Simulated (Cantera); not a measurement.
# Thermodynamics of silicon oxide and oxynitride deposition, feed SiH₄ + O₂ + H₂ + N₂O

A closed system holds: 1 mol SiH₄, 0.44 mol O₂, 2.5 mol H₂, 0.19 mol N₂O.

Equilibrium computed with Cantera from the NASA thermochemical tables; the gas is ideal and each condensed phase is pure. Candidate condensed phases: H₂O, Si, SiO₂, Si₂N₂O, Si₃N₄; 35 gas species. Each liquid is taken as pure. Mutual solubility and eutectic melting of coexisting phases are not modelled. The tables hold silica as quartz up to 1696 K and as liquid above; real silica turns to tridymite and cristobalite and melts near 1996 K. The numbers say what is thermodynamically allowed, not how fast it happens.

Stable condensed phases:

```
T in °C \ P in Pa
              5     17     59    210    710   2400   8400  29000 100000
   1777       A      A      A      A      A      A      B      B      B
   1677       A      A      A      A      A      B      B      B      C
   1577       A      A      A      B      B      B      B      C      D
   1477       A      A      B      B      B      B      C      C      D
   1377       B      B      B      B      B      C      D      D      D
   1277       B      B      B      C      C      D      D      D      D
   1177       B      B      C      C      D      D      D      D      D
   1077       C      C      D      D      D      D      D      D      D
    977       D      D      D      D      D      D      D      D      D
    877       D      D      D      D      D      D      D      D      D
    777       D      D      D      D      D      D      D      D      D
```

A: gas only; B: SiO₂; C: SiO₂ + Si₂N₂O; D: Si + SiO₂ + Si₂N₂O.
